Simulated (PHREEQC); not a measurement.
Part of a PHREEQC output (ion-association model, phreeqc.dat) (species under 1e-09 mol/kgw left out):

```
Initial solution 1.

-----------------------------Solution composition------------------------------

	Elements           Molality       Moles

	Ba                2.005e-05   2.005e-05
	Ca                3.622e-03   3.622e-03
	Cl                9.347e-04   9.347e-04
	Fe(3)             2.008e-05   2.008e-05
	K                 7.528e-05   7.528e-05
	Li                4.458e-05   4.458e-05
	Mg                5.807e-04   5.807e-04
	Mn(2)             1.529e-05   1.529e-05
	Na                8.439e-03   8.439e-03  Charge balance
	O(0)              3.379e-06   3.379e-06
	S(6)              8.348e-03   8.348e-03
	Zn                8.929e-06   8.929e-06

----------------------------Description of solution----------------------------

                                       pH  =   3.470
                                       pe  =   8.700
    Specific Conductance (µS/cm,  25°C)  = 1755
                        Density (g/cm³)  =   0.99817
                               Volume (L)  =   1.00304
                        Activity of water  =   1.000
                 Ionic strength (mol/kgw)  =   2.479e-02
                       Mass of water (kg)  =   1.000e+00
                 Total alkalinity (eq/kg)  =  -5.583e-04
                       Temperature (°C)  =  25.00
                  Electrical balance (eq)  =  -1.363e-18
 Percent error, 100*(Cat-|An|)/(Cat+|An|)  =  -0.00
                               Iterations  =   9
                                  Total H  = 1.110130e+02
                                  Total O  = 5.553963e+01

---------------------------------Redox couples---------------------------------

	Redox couple             pe  Eh (volts)

	O(-2)/O(0)          16.6076      0.9824

----------------------------Distribution of species----------------------------

                                               Log       Log       Log    mole V
   Species          Molality    Activity  Molality  Activity     Gamma  cm³/mol

   H+              3.844e-04   3.388e-04    -3.415    -3.470    -0.055      0.00
   H2O             5.551e+01   9.996e-01     1.744    -0.000     0.000     18.07
Ba            2.005e-05
   BaSO4           1.018e-05   1.024e-05    -4.992    -4.990     0.002     (0)
   Ba+2            9.868e-06   5.394e-06    -5.006    -5.268    -0.262    -12.37
Ca            3.622e-03
   Ca+2            2.631e-03   1.476e-03    -2.580    -2.831    -0.251    -17.77
   CaSO4           9.883e-04   9.939e-04    -3.005    -3.003     0.002      7.50
   CaHSO4+         2.575e-06   2.214e-06    -5.589    -5.655    -0.066     (0)
Cl            9.347e-04
   Cl-             9.347e-04   8.007e-04    -3.029    -3.097    -0.067     18.19
   MnCl+           2.376e-08   2.051e-08    -7.624    -7.688    -0.064     -3.00
   ZnCl+           8.201e-09   7.036e-09    -8.086    -8.153    -0.067    -13.89
   FeCl+2          7.862e-09   4.368e-09    -8.104    -8.360    -0.255     (0)
Fe(3)         2.008e-05
   FeSO4+          8.688e-06   7.501e-06    -5.061    -5.125    -0.064     (0)
   FeOH+2          6.193e-06   3.441e-06    -5.208    -5.463    -0.255     (0)
   Fe(OH)2+        3.884e-06   3.361e-06    -5.411    -5.473    -0.063     (0)
   Fe(SO4)2-       7.228e-07   6.215e-07    -6.141    -6.207    -0.066     (0)
   Fe+3            5.623e-07   1.806e-07    -6.250    -6.743    -0.493     (0)
   FeHSO4+2        1.245e-08   6.806e-09    -7.905    -8.167    -0.262     (0)
   FeCl+2          7.862e-09   4.368e-09    -8.104    -8.360    -0.255     (0)
   Fe2(OH)2+4      3.570e-09   3.187e-10    -8.447    -9.497    -1.049     (0)
   Fe(OH)3         1.270e-09   1.278e-09    -8.896    -8.894     0.002     (0)
K             7.528e-05
   K+              7.335e-05   6.277e-05    -4.135    -4.202    -0.068      9.12
   KSO4-           1.930e-06   1.670e-06    -5.714    -5.777    -0.063     34.22
Li            4.458e-05
   Li+             4.385e-05   3.808e-05    -4.358    -4.419    -0.061     -1.29
   LiSO4-          7.292e-07   6.296e-07    -6.137    -6.201    -0.064     (0)
Mg            5.807e-04
   Mg+2            3.866e-04   2.199e-04    -3.413    -3.658    -0.245    -21.46
   MgSO4           1.941e-04   1.952e-04    -3.712    -3.710     0.002      5.84
Mn(2)         1.529e-05
   Mn+2            1.106e-05   6.287e-06    -4.956    -5.202    -0.245    -19.25
   MnSO4           4.210e-06   4.234e-06    -5.376    -5.373     0.002     22.54
   MnCl+           2.376e-08   2.051e-08    -7.624    -7.688    -0.064     -3.00
Na            8.439e-03
   Na+             8.282e-03   7.143e-03    -2.082    -2.146    -0.064     -1.30
   NaSO4-          1.567e-04   1.356e-04    -3.805    -3.868    -0.063     14.84
O(0)          3.379e-06
   O2              1.690e-06   1.699e-06    -5.772    -5.770     0.002     30.40
S(6)          8.348e-03
   SO4-2           6.831e-03   3.787e-03    -2.166    -2.422    -0.256     14.99
   CaSO4           9.883e-04   9.939e-04    -3.005    -3.003     0.002      7.50
   MgSO4           1.941e-04   1.952e-04    -3.712    -3.710     0.002      5.84
   NaSO4-          1.567e-04   1.356e-04    -3.805    -3.868    -0.063     14.84
   HSO4-           1.451e-04   1.248e-04    -3.838    -3.904    -0.066     40.39
   BaSO4           1.018e-05   1.024e-05    -4.992    -4.990     0.002     (0)
   FeSO4+          8.688e-06   7.501e-06    -5.061    -5.125    -0.064     (0)
   MnSO4           4.210e-06   4.234e-06    -5.376    -5.373     0.002     22.54
   ZnSO4           2.882e-06   2.898e-06    -5.540    -5.538     0.002     21.71
   CaHSO4+         2.575e-06   2.214e-06    -5.589    -5.655    -0.066     (0)
   KSO4-           1.930e-06   1.670e-06    -5.714    -5.777    -0.063     34.22
   LiSO4-          7.292e-07   6.296e-07    -6.137    -6.201    -0.064     (0)
   Fe(SO4)2-       7.228e-07   6.215e-07    -6.141    -6.207    -0.066     (0)
   Zn(SO4)2-2      1.632e-07   8.922e-08    -6.787    -7.050    -0.262    -12.48
   FeHSO4+2        1.245e-08   6.806e-09    -7.905    -8.167    -0.262     (0)
Zn            8.929e-06
   Zn+2            5.876e-06   3.265e-06    -5.231    -5.486    -0.255    -25.00
   ZnSO4           2.882e-06   2.898e-06    -5.540    -5.538     0.002     21.71
   Zn(SO4)2-2      1.632e-07   8.922e-08    -6.787    -7.050    -0.262    -12.48
   ZnCl+           8.201e-09   7.036e-09    -8.086    -8.153    -0.067    -13.89

------------------------------Saturation indices-------------------------------

  Phase               SI** log IAP   log K(298 K,   1 atm)

  Barite            2.15     -7.69   -9.84  BaSO4
  Fe(OH)3(a)       -1.22      3.67    4.89  Fe(OH)3
  Goethite          4.67      3.67   -1.00  FeOOH
  Gypsum           -0.67     -5.25   -4.58  CaSO4:2H2O
  H2(g)           -24.39    -27.49   -3.10  H2
  H2O(g)           -1.50     -0.00    1.50  H2O
  Halite           -6.81     -5.24    1.57  NaCl
  Hausmannite     -31.48     29.55   61.03  Mn3O4
  Hematite         11.34      7.33   -4.01  Fe2O3
  Jarosite-K        0.75     -8.46   -9.21  KFe3(SO4)2(OH)6
  Manganite       -11.43     13.91   25.34  MnOOH
  O2(g)            -2.88     -5.77   -2.89  O2
  Pyrochroite     -13.46      1.74   15.20  Mn(OH)2
  Pyrolusite      -15.30     26.08   41.38  MnO2:H2O
  Sylvite          -8.20     -7.30    0.90  KCl
  Zn(OH)2(e)      -10.05      1.45   11.50  Zn(OH)2

**For a gas, SI = log10(fugacity). Fugacity = pressure * phi / 1 atm.
  For ideal gases, phi = 1.
```

### Question
What share of the Fe does its main species hold, and what mean charge does dissolved Fe carry?

### Answer
FeSO4+ holds 43 % of the Fe; over all its species the charge per Fe is 1.29.

No solid was allowed to form. Saturation is exceeded, for instance for Barite, Jarosite-K; the values hold only as long as no solid forms. Species that the database lacks are ignored. Rows of some solids may be left out of the saturation table.
